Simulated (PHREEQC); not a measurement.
0.22 g of hydrous ferric oxide (600 m²/g; 0.2 weak and 0.005 strong sites per Fe, Dzombak-Morel constants, diffuse double layer) in 1 kg of water with 0.005 mol/kgw of an inert sodium salt and 0.049 mmol/kgw Na2SO4, at 25 °C; the pH is set by adding NaOH or the inert anion's acid. Oxygen is held at 0.21 atm. No CO2 enters from the air. Precipitation was switched off in this run.

Base run: PHREEQC, ion-association model, wateq4f.dat. Each further column changes one thing. The table gives surface charge σ (C/m²).

```csv
pH,base,background salt from 0.005 to 0.0005 mol/kgw,oxide from 0.22 to 1.1 g/kgw,8.1e-05 mol/kgw CdCl2 added
3,0.248,0.200,[?],[?]
4,0.148,0.080,0.181,0.150
5.5,0.045,0.018,0.057,0.046
6.5,0.019,0.007,[?],[?]
7.5,0.006,0.002,0.006,0.009
8.5,-0.004,-0.001,-0.004,[?]
10,-0.031,-0.013,-0.031,[?]
11,-0.082,-0.051,[?],-0.061
```

Question: Complete the blanks.

Answer: 
- 3, oxide from 0.22 to 1.1 g/kgw: 0.297
- 3, 8.1e-05 mol/kgw CdCl2 added: 0.249
- 6.5, oxide from 0.22 to 1.1 g/kgw: 0.021
- 6.5, 8.1e-05 mol/kgw CdCl2 added: 0.020
- 8.5, 8.1e-05 mol/kgw CdCl2 added: 0.000
- 10, 8.1e-05 mol/kgw CdCl2 added: -0.022
- 11, oxide from 0.22 to 1.1 g/kgw: -0.083

The oxide is taken as insoluble; below pH 4 it would dissolve.
